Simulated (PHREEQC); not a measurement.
Predominance of Al at 25 °C: total Al 0.001 mol/kgw, in an inert sodium salt; pH is set by adding NaOH or an inert acid, and the ionic strength runs from 0.10 to 0.68 mol/kgw over the map. No CO2 enters from the air. The second axis is log10 of total S(6) in mol/kgw; Al is present as Al, under 0.21 atm of O2. Only these solids could form: Gibbsite, Basaluminite.  Each point names the form that holds most of the Al.

Computed with PHREEQC (ion-association model, wateq4f.dat).

Q: Which form predominates at each of these points? (1) pH 11.88, log total S(6) -4.23; (2) pH 11.88, log total S(6) -1.9; (3) pH 5.69, log total S(6) -3.23; (4) pH 7.94, log total S(6) -2.57.

A: (1) Al(OH)4-; (2) Al(OH)4-; (3) Gibbsite (solid); (4) Gibbsite (solid).

Phases and species missing from the database can't appear, and slow reactions may keep a real system off this map.
